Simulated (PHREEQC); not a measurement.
Make-up at 20 °C: 0.015 mol/kgw HF and 0.0036 mol/kgw ZnSO4. Closed to the air; pH follows from the charge balance.

The numbers come from PHREEQC with the ion-association model, wateq4f.dat.

```tsv
quantity	before	after
pH	2.56	2.54
ionic strength (mol/kgw)	0.0142	0.00307
HF (mol/kgw)	0.0107	0.0111
F- (mol/kgw)	0.00324	0.00295
H2F2 (mol/kgw)	0.000358	0.000380
HF2- (mol/kgw)	0.000128	0.000120
```

**Question.** Which change was made?
A. 0.00058 mol/kgw KCl added
B. ZnSO4 left out
C. 0.0033 mol/kgw H3AsO3 added
D. 0.015 mol/kgw CuSO4 added
E. ZnSO4 replaced by Li2SO4 at the same molality

**Answer.** B, ZnSO4 left out

No solid was allowed to form.
